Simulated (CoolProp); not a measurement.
A single-stage vapour-compression cycle with the fluid: evaporating at 301.15 K (dew point), condensing at 338.15 K (bubble point), superheat 2 K, subcooling 5 K, compressor efficiency 0.8, no pressure losses. The same conditions are run with several fluids, on thermodynamics alone (safety and materials aside).

Values from CoolProp's reference Helmholtz-energy equation of state of each fluid (R407C: Lemmon 2003; isopentane: Lemmon 2006; dimethyl ether: Wu 2011; propylene: Lemmon 2013; isohexane: Lemmon 2006; isobutane: Bücker 2006). Blends and air are pseudo-pure fits.

### Question
Rank R407C, isopentane, dimethyl ether, propylene, isohexane, isobutane by cooling COP, highest first.

### Answer
isohexane (5.78), isopentane (5.72), dimethyl ether (5.59), isobutane (5.47), propylene (4.98), R407C (4.30)

```tsv
fluid	pressure ratio	discharge temperature (K)	refrigerating effect (kJ/kg)	volumetric capacity (kJ/m³)
R407C	2.77	359.0	129	6080
isopentane	3.07	338.2	270	824
dimethyl ether	2.52	352.5	317	4250
propylene	2.25	351.4	240	6240
isohexane	3.69	338.1	274	305
isobutane	2.55	338.6	247	2430
```

The compression ends wet for: isopentane; isohexane.
